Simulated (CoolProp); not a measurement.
A single-stage vapour-compression cycle with the fluid: evaporating at 295.15 K (dew point), condensing at 360.15 K (bubble point), superheat 8 K, subcooling 0 K, compressor efficiency 0.6, no pressure losses. The same conditions are run with several fluids, on thermodynamics alone (safety and materials aside).

Model: reference Helmholtz-energy equation of state of each fluid (dimethyl ether: Wu 2011; CF3OCH3 (HFE-143m): Akasaka 2012; isobutane: Bücker 2006; R124: de Vries 1995; isobutene: Lemmon 2005; carbonyl sulfide: Lemmon 2006), in CoolProp.

| fluid | cooling COP | pressure ratio | discharge temperature (K) | refrigerating effect (kJ/kg) | volumetric capacity (kJ/m³) |
|---|---|---|---|---|---|
| dimethyl ether | 1.85 | 4.74 | 403.2 | 245 | [?] |
| CF3OCH3 (HFE-143m) | 1.45 | 4.87 | [?] | 81.4 | 1950 |
| isobutane | 1.68 | 4.82 | 374.6 | 173 | 1400 |
| R124 | [?] | 5.25 | 379.6 | 74.5 | 1550 |
| isobutene | 1.83 | [?] | 382.0 | 208 | 1390 |
| carbonyl sulfide | 1.68 | [?] | [?] | [?] | 5000 |

Some entries are withheld; supply them.


- dimethyl ether, volumetric capacity (kJ/m³): 2690
- CF3OCH3 (HFE-143m), discharge temperature (K): 383.3
- R124, cooling COP: 1.63
- isobutene, pressure ratio: 5.09
- carbonyl sulfide, pressure ratio: 3.89
- carbonyl sulfide, discharge temperature (K): 444.2
- carbonyl sulfide, refrigerating effect (kJ/kg): 152
